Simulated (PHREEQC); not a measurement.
PHREEQC input (ion-association model, wateq4f.dat):

```
SOLUTION 1
  temp 25
  units mmol/kgw
  pH 7 charge
  Cl 37
  S(6) 0.486
  Al 0.172
  Fe(3) 0.152
END
```

Output (species under 1e-08 mol/kgw left out):

```
Initial solution 1.

-----------------------------Solution composition------------------------------

	Elements           Molality       Moles

	Al                1.720e-04   1.720e-04
	Cl                3.700e-02   3.700e-02
	Fe(3)             1.520e-04   1.520e-04
	S(6)              4.860e-04   4.860e-04

----------------------------Description of solution----------------------------

                                       pH  =   1.498      Charge balance
                                       pe  =   4.000
                        Activity of water  =   0.999
                 Ionic strength (mol/kgw)  =   3.848e-02
                       Mass of water (kg)  =   1.000e+00
                 Total alkalinity (eq/kg)  =  -3.730e-02
                       Temperature (°C)  =  25.00
                  Electrical balance (eq)  =   4.129e-14
 Percent error, 100*(Cat-|An|)/(Cat+|An|)  =   0.00
                               Iterations  =  14
                                  Total H  = 1.110495e+02
                                  Total O  = 5.550817e+01

----------------------------Distribution of species----------------------------

                                               Log       Log       Log    mole V
   Species          Molality    Activity  Molality  Activity     Gamma  cm³/mol

   H+              3.672e-02   3.173e-02    -1.435    -1.498    -0.063      0.00
   H2O             5.551e+01   9.987e-01     1.744    -0.001     0.000     18.07
Al            1.720e-04
   Al+3            1.591e-04   4.284e-05    -3.798    -4.368    -0.570     (0)
   AlSO4+          1.274e-05   1.066e-05    -4.895    -4.972    -0.078     (0)
   AlHSO4+2        6.137e-08   2.999e-08    -7.212    -7.523    -0.311     (0)
   Al(SO4)2-       3.169e-08   2.651e-08    -7.499    -7.577    -0.078     (0)
   AlOH+2          2.653e-08   1.339e-08    -7.576    -7.873    -0.297     (0)
Cl            3.700e-02
   Cl-             3.696e-02   3.066e-02    -1.432    -1.513    -0.081     (0)
   FeCl+2          3.863e-05   1.924e-05    -4.413    -4.716    -0.303     (0)
   FeCl2+          3.152e-06   2.635e-06    -5.501    -5.579    -0.078     (0)
Fe(3)         1.520e-04
   Fe+3            7.718e-05   2.078e-05    -4.112    -4.682    -0.570     (0)
   FeCl+2          3.863e-05   1.924e-05    -4.413    -4.716    -0.303     (0)
   FeSO4+          2.133e-05   1.792e-05    -4.671    -4.747    -0.076     (0)
   FeOH+2          8.476e-06   4.222e-06    -5.072    -5.374    -0.303     (0)
   FeCl2+          3.152e-06   2.635e-06    -5.501    -5.579    -0.078     (0)
   FeHSO4+2        3.116e-06   1.523e-06    -5.506    -5.817    -0.311     (0)
   Fe(OH)2+        5.220e-08   4.400e-08    -7.282    -7.357    -0.074     (0)
   Fe(SO4)2-       3.689e-08   3.084e-08    -7.433    -7.511    -0.078     (0)
S(6)          4.860e-04
   HSO4-           2.901e-04   2.427e-04    -3.537    -3.615    -0.078     (0)
   SO4-2           1.585e-04   7.866e-05    -3.800    -4.104    -0.304     (0)
   FeSO4+          2.133e-05   1.792e-05    -4.671    -4.747    -0.076     (0)
   AlSO4+          1.274e-05   1.066e-05    -4.895    -4.972    -0.078     (0)
   FeHSO4+2        3.116e-06   1.523e-06    -5.506    -5.817    -0.311     (0)
   AlHSO4+2        6.137e-08   2.999e-08    -7.212    -7.523    -0.311     (0)
   Fe(SO4)2-       3.689e-08   3.084e-08    -7.433    -7.511    -0.078     (0)
   Al(SO4)2-       3.169e-08   2.651e-08    -7.499    -7.577    -0.078     (0)

------------------------------Saturation indices-------------------------------

  Phase               SI** log IAP   log K(298 K,   1 atm)

  Al(OH)3(a)      -10.67      0.13   10.80  Al(OH)3
  Basaluminite    -29.30     -6.60   22.70  Al4(OH)10SO4
  Boehmite         -8.46      0.13    8.58  AlOOH
  Diaspore         -6.75      0.13    6.88  AlOOH
  Fe(OH)2.7Cl.3     1.95     -1.09   -3.04  Fe(OH)2.7Cl0.3
  Fe(OH)3(a)       -5.08     -0.19    4.89  Fe(OH)3
  Gibbsite         -7.98      0.13    8.11  Al(OH)3
  Goethite          0.81     -0.19   -1.00  FeOOH
  H2(g)           -11.00    -14.15   -3.15  H2
  H2O(g)           -1.51     -0.00    1.51  H2O
  Hematite          3.63     -0.38   -4.01  Fe2O3
  JarositeH        -9.38    -14.77   -5.39  (H3O)Fe3(SO4)2(OH)6
  Jurbanite        -3.74     -6.97   -3.23  AlOHSO4
  Maghemite        -6.76     -0.38    6.39  Fe2O3
  O2(g)           -61.19    -64.09   -2.89  O2

**For a gas, SI = log10(fugacity). Fugacity = pressure * phi / 1 atm.
  For ideal gases, phi = 1.
```

Precipitation was switched off in this run. The solution is supersaturated, for example in Hematite (slow to form), Goethite (slow to form), so a real one may precipitate; this is no full list. Complexes and solids missing from the database can't appear. Rows of some solids may be left out of the saturation table. The pe isn't typed and stays at its default of 4, so the indices of metals, sulfur and redox gases mean little.
